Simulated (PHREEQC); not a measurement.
Solution (25 °C): 0.0002 mol/kgw Na2SiF6, 0.0023 mol/kgw Na2B4O7 and 2.9e-05 mol/kgw Na2HAsO4. It is in equilibrium with CO2 at log p = -3.4 (atm). Otherwise closed; pH follows from the charge balance.

Computed with PHREEQC (ion-association model, wateq4f.dat).

The pH comes out as 8.52 and the ionic strength is 0.00512 mol/kgw. The total alkalinity is 3.83 meq/kg.

| species | molality | activity | log γ |
|---|---|---|---|
| H3BO3 | 0.00763 | 0.00764 | 0.001 |
| Na+ | 0.00505 | 0.00468 | -0.033 |
| HCO3- | 0.00213 | 0.00198 | -0.032 |
| H2BO3- | 0.00156 | 0.00144 | -0.034 |
| F- | 0.00119 | 0.00110 | -0.034 |
| H4SiO4 | 0.000190 | 0.000190 | 0.001 |
| CO3-2 | 4.10e-5 | 3.05e-5 | -0.129 |
| HAsO4-2 | 2.80e-5 | 2.06e-5 | -0.133 |
| CO2 | 1.35e-5 | 1.36e-5 | 0.001 |
| H3SiO4- | 9.95e-6 | 9.21e-6 | -0.033 |
| NaHCO3 | 5.20e-6 | 5.21e-6 | 0.001 |
| BF(OH)3- | 3.64e-6 | 3.36e-6 | -0.034 |
| OH- | 3.55e-6 | 3.28e-6 | -0.034 |
| NaF | 2.97e-6 | 2.97e-6 | 0.001 |
| NaCO3- | 2.86e-6 | 2.65e-6 | -0.032 |

This is a speciation only: nothing precipitates in the calculation. The solution is supersaturated, for example in Quartz (slow to form), so a real one may precipitate; this is no full list. SiF6-2 is the database's only silicon fluoride. Real BF4- forms and hydrolyses slowly; the run takes it at equilibrium.
